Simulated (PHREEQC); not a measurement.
PHREEQC input (ion-association model, phreeqc.dat):

```
SOLUTION 1
  temp 25
  units mmol/kgw
  pH 7 charge
  F 12.832
  N(-3) 5.3
  Si 0.34
  B 0.048
  S(6) 0.13
END
```

Output (species under 1e-12 mol/kgw left out):

```
Initial solution 1.

-----------------------------Solution composition------------------------------

	Elements           Molality       Moles

	B                 4.800e-05   4.800e-05
	F                 1.283e-02   1.283e-02
	N(-3)             5.300e-03   5.300e-03
	S(6)              1.300e-04   1.300e-04
	Si                3.400e-04   3.400e-04

----------------------------Description of solution----------------------------

                                       pH  =   3.112      Charge balance
                                       pe  =   4.000
    Specific Conductance (µS/cm,  25°C)  = 924
                        Density (g/cm³)  =   0.99724
                               Volume (L)  =   1.00314
                        Activity of water  =   1.000
                 Ionic strength (mol/kgw)  =   6.585e-03
                       Mass of water (kg)  =   1.000e+00
                 Total alkalinity (eq/kg)  =  -7.792e-03
                       Temperature (°C)  =  25.00
                  Electrical balance (eq)  =  -1.365e-16
 Percent error, 100*(Cat-|An|)/(Cat+|An|)  =  -0.00
                               Iterations  =  19
                                  Total H  = 1.110399e+02
                                  Total O  = 5.550674e+01

----------------------------Distribution of species----------------------------

                                               Log       Log       Log    mole V
   Species          Molality    Activity  Molality  Activity     Gamma  cm³/mol

   H+              8.338e-04   7.721e-04    -3.079    -3.112    -0.033      0.00
   OH-             1.430e-11   1.311e-11   -10.845   -10.883    -0.038     -4.05
   H2O             5.551e+01   9.997e-01     1.744    -0.000     0.000     18.07
B             4.800e-05
   BF4-            4.328e-05   3.972e-05    -4.364    -4.401    -0.037     (0)
   BF3OH-          2.972e-06   2.728e-06    -5.527    -5.564    -0.037     (0)
   H3BO3           9.846e-07   9.861e-07    -6.007    -6.006     0.001     39.23
   BF2(OH)2-       7.583e-07   6.960e-07    -6.120    -6.157    -0.037     (0)
   BF(OH)3-        1.980e-09   1.817e-09    -8.703    -8.741    -0.037     (0)
F             1.283e-02
   HF              5.351e-03   5.359e-03    -2.272    -2.271     0.001     12.50
   F-              5.050e-03   4.628e-03    -2.297    -2.335    -0.038     -1.27
   SiF6-2          3.400e-04   2.428e-04    -3.469    -3.615    -0.146     42.76
   HF2-            1.037e-04   9.518e-05    -3.984    -4.021    -0.037     22.11
   BF4-            4.328e-05   3.972e-05    -4.364    -4.401    -0.037     (0)
   BF3OH-          2.972e-06   2.728e-06    -5.527    -5.564    -0.037     (0)
   BF2(OH)2-       7.583e-07   6.960e-07    -6.120    -6.157    -0.037     (0)
   BF(OH)3-        1.980e-09   1.817e-09    -8.703    -8.741    -0.037     (0)
N(-3)         5.300e-03
   NH4+            5.294e-03   4.842e-03    -2.276    -2.315    -0.039     18.01
   NH4SO4-         5.699e-06   5.230e-06    -5.244    -5.282    -0.037     37.67
   NH3             3.568e-09   3.574e-09    -8.448    -8.447     0.001     24.42
S(6)          1.300e-04
   SO4-2           1.174e-04   8.385e-05    -3.930    -4.077    -0.146     14.70
   HSO4-           6.858e-06   6.294e-06    -5.164    -5.201    -0.037     40.32
   NH4SO4-         5.699e-06   5.230e-06    -5.244    -5.282    -0.037     37.67
Si            3.400e-04
   SiF6-2          3.400e-04   2.428e-04    -3.469    -3.615    -0.146     42.76
   H4SiO4          4.580e-08   4.587e-08    -7.339    -7.338     0.001     52.08

------------------------------Saturation indices-------------------------------

  Phase               SI** log IAP   log K(298 K,   1 atm)

  Chalcedony       -3.79     -7.34   -3.55  SiO2
  H2(g)           -14.27    -17.37   -3.10  H2
  H2O(g)           -1.50     -0.00    1.50  H2O
  NH3(g)          -10.24     -8.45    1.80  NH3
  O2(g)           -54.74    -57.63   -2.89  O2
  Quartz           -3.36     -7.34   -3.98  SiO2
  SiO2(a)          -4.63     -7.34   -2.71  SiO2

**For a gas, SI = log10(fugacity). Fugacity = pressure * phi / 1 atm.
  For ideal gases, phi = 1.
```

Precipitation was switched off in this run. Species that the database lacks are ignored. SiF6-2 is the database's only silicon fluoride. Real BF4- forms and hydrolyses slowly; the run takes it at equilibrium. Rows of some solids may be left out of the saturation table. The pe isn't typed and stays at its default of 4, so the indices of metals, sulfur and redox gases mean little. The printed conductance leaves out ions that have no diffusion coefficient in the database.
